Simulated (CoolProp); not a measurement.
CF3OCH3 (HFE-143m) along the isobar 38.8 bar: Z from the reference equation and from simpler models built on Tc = 377.9 K, pc = 36.45 bar, ω = 0.289; each cubic takes its own stable root.

Values from CoolProp's reference Helmholtz-energy equation of state, Akasaka 2012.

```tsv
T (K)	phase	reference
329.9	liquid	0.1415
334.3	liquid	0.1422
338.7	liquid	0.1431
343.1	liquid	0.1443
347.5	liquid	0.1457
351.9	liquid	0.1476
356.3	liquid	0.1499
360.7	liquid	0.1529
365	liquid	0.1568
369.4	liquid	0.1624
373.8	liquid	0.1710
378.2	supercritical	0.1890
382.6	supercritical	0.3612
387	supercritical	0.4608
```

Task: How far does each simpler model (Redlich-Kwong, Soave-Redlich-Kwong) lie from the reference over these 14 states: mean and median of the absolute difference, and the worst?

Result: 
- Redlich-Kwong: mean 27.5 %, median 30.2 %, worst +37.0 % at 378.2 K and 38.8 bar
- Soave-Redlich-Kwong: mean 24.8 %, median 24.7 %, worst +37.4 % at 378.2 K and 38.8 bar
